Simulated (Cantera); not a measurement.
An adiabatic, constant-pressure homogeneous reactor starts with C₂H₄ : O₂ : N₂ = 1 : 6 : 29.7 (molar parts), equivalence ratio 0.50, at 1350 K and 14.0 bar.

Detailed kinetics in Cantera: GRI-Mech 3.0 (53 species, 325 reactions). GRI-Mech 3.0 was tuned for natural gas; its chemistry of ethylene as a main component is partial and can be far from experiment. The pressure lies above the range GRI-Mech 3.0 was tuned for (to about 10 atm).

One state of this run: T (K) = 2178; x C₂H₄ = <1e-12; x O₂ = 0.0845; x H = 0.000526; x H₂O₂ = 5.68e-7; x CH₂O = 4.40e-11; x C₂H₆ = <1e-12; x C₂H₂ = <1e-12. x: mole fraction; the columns are a selection and need not sum to one.

**Question.** Which value of t (s) does it belong to?
A) 6.16e-5
B) 0.00937
C) 0.00267
D) 1.76e-5

**Answer.** A, 6.16e-5
